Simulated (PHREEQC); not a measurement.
PHREEQC input (ion-association model, wateq4f.dat):

```
SOLUTION 1
  temp 25
  units mmol/kgw
  pH 7 charge
  B 14
  Na 0.07
END
```

Output (species under 1e-12 mol/kgw left out):

```
Initial solution 1.

-----------------------------Solution composition------------------------------

	Elements           Molality       Moles

	B                 1.400e-02   1.400e-02
	Na                7.000e-05   7.000e-05

----------------------------Description of solution----------------------------

                                       pH  =   6.937      Charge balance
                                       pe  =   4.000
                        Activity of water  =   1.000
                 Ionic strength (mol/kgw)  =   7.012e-05
                       Mass of water (kg)  =   1.000e+00
                 Total alkalinity (eq/kg)  =   7.000e-05
                       Temperature (°C)  =  25.00
                  Electrical balance (eq)  =  -2.824e-13
 Percent error, 100*(Cat-|An|)/(Cat+|An|)  =  -0.00
                               Iterations  =   3
                                  Total H  = 1.110544e+02
                                  Total O  = 5.554822e+01

----------------------------Distribution of species----------------------------

                                               Log       Log       Log    mole V
   Species          Molality    Activity  Molality  Activity     Gamma  cm³/mol

   H+              1.167e-07   1.156e-07    -6.933    -6.937    -0.004      0.00
   OH-             8.743e-08   8.659e-08    -7.058    -7.063    -0.004     (0)
   H2O             5.551e+01   9.998e-01     1.744    -0.000     0.000     18.07
B             1.400e-02
   H3BO3           1.393e-02   1.393e-02    -1.856    -1.856     0.000     (0)
   H2BO3-          7.003e-05   6.935e-05    -4.155    -4.159    -0.004     (0)
Na            7.000e-05
   Na+             7.000e-05   6.932e-05    -4.155    -4.159    -0.004     (0)

------------------------------Saturation indices-------------------------------

  Phase               SI** log IAP   log K(298 K,   1 atm)

  H2(g)           -21.87    -25.02   -3.15  H2
  H2O(g)           -1.51     -0.00    1.51  H2O
  O2(g)           -39.44    -42.33   -2.89  O2

**For a gas, SI = log10(fugacity). Fugacity = pressure * phi / 1 atm.
  For ideal gases, phi = 1.
```

Precipitation was switched off in this run. Rows of some solids may be left out of the saturation table. The pe isn't typed and stays at its default of 4, so the indices of metals, sulfur and redox gases mean little.
